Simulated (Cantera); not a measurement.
Cantera run:

```python
import numpy as np
import cantera as ct

gas_names = """
    F FO FO2 F2 F2O FS2F,fluorodisu H HF HOF HO2 HSO3F H2 H2F2 H2O H2O2 H2S H2SO4 H3F3 H4F4 H5F5 H6F6
    H7F7 O OH O2 O3 S SF SF2 SF3 SF4 SF5 SF6 SH SO SOF2 SO2 SO2F2 SO3 S2 S2F2,thiothiony S2O S8
""".split()
cond_names = """
    H2O(s) H2O(L) H2SO4(L) S(cr1) S(cr2) S(L)
""".split()


def load(file, names, dense=False):
    # The tables refer to 1 bar. Condensed volumes are neglected.
    table = {s.name: s for s in ct.Species.list_from_file(file)}
    out = []
    for n in names:
        d = dict(table[n].input_data)
        d["thermo"] = dict(d["thermo"], **{"reference-pressure": 1e5})
        if dense:
            d["equation-of-state"] = {"model": "constant-volume", "density": "1e6 g/cm^3"}
        out.append(ct.Species.from_dict(d))
    return out


gas = ct.Solution(thermo="ideal-gas", species=load("nasa_gas.yaml", gas_names))
cond = {s.name: ct.Solution(thermo="fixed-stoichiometry", species=[s], name=s.name)
        for s in load("nasa_condensed.yaml", cond_names, dense=True)}
atoms = {
    'HF': {'H': 1, 'F': 1},
    'SO2': {'S': 1, 'O': 2},
}
top_T = {}  # K; cautious upper limits of use, not melting points


def equilibrate(T, P, feed):
    n = {}
    for name, mol in feed.items():
        for a, k in atoms[name].items():
            n[a] = n.get(a, 0.0) + k * mol
    gas.TPX = T, P, n
    mass = sum(n.values()) * gas.mean_molecular_weight
    gas.equilibrate("TP")
    valid = [c for c in cond.values() if c.min_temp <= T <= top_T.get(c.name, c.max_temp)]
    mix = ct.Mixture([(gas, mass / gas.mean_molecular_weight)] + [(c, 0.0) for c in valid])
    mix.T, mix.P = T, P
    mix.equilibrate("TP", solver="vcs", rtol=1e-11, max_steps=5000)
    return mix


results = []
feed = {'HF': 1, 'SO2': 0.047}  # mol
P = 140  # Pa
for T in [2823, 2848, 2873, 2898, 2923, 2948, 2973, 2998, 3023, 3048, 3073, 3098, 3123]:
    mix = equilibrate(T, P, feed)
    results.append((T, P, feed, dict(zip(mix.species_names, mix.species_moles))))

top = {s: max(r[3][s] / sum(r[3][g] for g in gas_names) for r in results) for s in gas_names}
cols = sorted((s for s in top if top[s] > 1e-06), key=lambda s: -top[s])[:7]
seen = [c for c in cond_names if any(r[3].get(c, 0) > 1e-12 for r in results)]
print("log10 of partial pressures in bar; condensed amounts in mol")
print(f"{'T/K':>10s}" + "".join(f"{s[:9]:>10s}" for s in cols + seen))
for T, P, feed, n in results:
    ng = sum(n[g] for g in gas_names)
    print(f"{T:10.4g}" + "".join(f"{np.log10(max(n[s] / ng * P / 1e5, 1e-99)):10.3f}" for s in cols)
          + "".join(f"{n.get(c, 0):10.4g}" for c in seen))
```

Output:

```
log10 of partial pressures in bar; condensed amounts in mol
       T/K        HF         F         H         O         S        SO        H2
      2823    -3.045    -3.739    -3.766    -4.072    -4.386    -5.043    -5.428
      2848    -3.061    -3.701    -3.725    -4.067    -4.378    -5.117    -5.420
      2873    -3.079    -3.663    -3.685    -4.064    -4.372    -5.194    -5.414
      2898    -3.099    -3.628    -3.647    -4.063    -4.369    -5.274    -5.410
      2923    -3.120    -3.593    -3.611    -4.064    -4.367    -5.355    -5.408
      2948    -3.143    -3.560    -3.577    -4.066    -4.368    -5.439    -5.409
      2973    -3.167    -3.529    -3.544    -4.069    -4.370    -5.524    -5.412
      2998    -3.194    -3.499    -3.513    -4.073    -4.373    -5.610    -5.417
      3023    -3.222    -3.471    -3.483    -4.078    -4.378    -5.696    -5.424
      3048    -3.252    -3.445    -3.456    -4.084    -4.383    -5.784    -5.434
      3073    -3.285    -3.420    -3.430    -4.090    -4.389    -5.871    -5.447
      3098    -3.319    -3.397    -3.406    -4.097    -4.396    -5.958    -5.462
      3123    -3.355    -3.375    -3.383    -4.104    -4.403    -6.044    -5.479
```

These are equilibrium values from Cantera (NASA tables, ideal gas, pure condensed phases), not measurements of a reactor.
